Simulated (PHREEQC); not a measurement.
PHREEQC input (ion-association model, phreeqc.dat):

```
SOLUTION 1
  temp 25
  units mmol/kgw
  pH 7 charge
  N(5) 74
  Cu(2) 37
  Cl 0.068
  Na 0.068
END
```

Output (species under 1e-10 mol/kgw left out):

```
Initial solution 1.

-----------------------------Solution composition------------------------------

	Elements           Molality       Moles

	Cl                6.800e-05   6.800e-05
	Cu(2)             3.700e-02   3.700e-02
	N(5)              7.400e-02   7.400e-02
	Na                6.800e-05   6.800e-05

----------------------------Description of solution----------------------------

                                       pH  =   4.443      Charge balance
                                       pe  =   4.000
    Specific Conductance (µS/cm,  25°C)  = 7173
                        Density (g/cm³)  =   1.00272
                               Volume (L)  =   1.00421
                        Activity of water  =   0.998
                 Ionic strength (mol/kgw)  =   1.110e-01
                       Mass of water (kg)  =   1.000e+00
                 Total alkalinity (eq/kg)  =   3.315e-12
                       Temperature (°C)  =  25.00
                  Electrical balance (eq)  =   1.904e-11
 Percent error, 100*(Cat-|An|)/(Cat+|An|)  =   0.00
                               Iterations  =   8
                                  Total H  = 1.110125e+02
                                  Total O  = 5.572826e+01

----------------------------Distribution of species----------------------------

                                               Log       Log       Log    mole V
   Species          Molality    Activity  Molality  Activity     Gamma  cm³/mol

   H+              4.393e-05   3.607e-05    -4.357    -4.443    -0.086      0.00
   OH-             3.717e-10   2.801e-10    -9.430    -9.553    -0.123     -3.70
   H2O             5.551e+01   9.981e-01     1.744    -0.001     0.000     18.07
Cl            6.800e-05
   Cl-             6.548e-05   4.970e-05    -4.184    -4.304    -0.120     18.35
   CuCl+           2.523e-06   1.922e-06    -5.598    -5.716    -0.118      0.97
Cu(2)         3.700e-02
   Cu+2            3.695e-02   1.437e-02    -1.432    -1.843    -0.410    -25.92
   Cu2(OH)2+2      1.913e-05   6.915e-06    -4.718    -5.160    -0.442     (0)
   CuOH+           5.219e-06   3.975e-06    -5.282    -5.401    -0.118     (0)
   CuCl+           2.523e-06   1.922e-06    -5.598    -5.716    -0.118      0.97
   Cu(OH)2         2.240e-07   2.298e-07    -6.650    -6.639     0.011     (0)
N(5)          7.400e-02
   NO3-            7.400e-02   5.512e-02    -1.131    -1.259    -0.128     29.78
Na            6.800e-05
   Na+             6.800e-05   5.298e-05    -4.167    -4.276    -0.108     -1.07

------------------------------Saturation indices-------------------------------

  Phase               SI** log IAP   log K(298 K,   1 atm)

  H2(g)           -16.93    -20.04   -3.10  H2
  H2O(g)           -1.50     -0.00    1.50  H2O
  Halite          -10.15     -8.58    1.57  NaCl
  O2(g)           -49.42    -52.31   -2.89  O2

**For a gas, SI = log10(fugacity). Fugacity = pressure * phi / 1 atm.
  For ideal gases, phi = 1.
```

No solid was allowed to form. Species that the database lacks are ignored. Rows of some solids may be left out of the saturation table. The pe isn't typed and stays at its default of 4, so the indices of metals, sulfur and redox gases mean little.
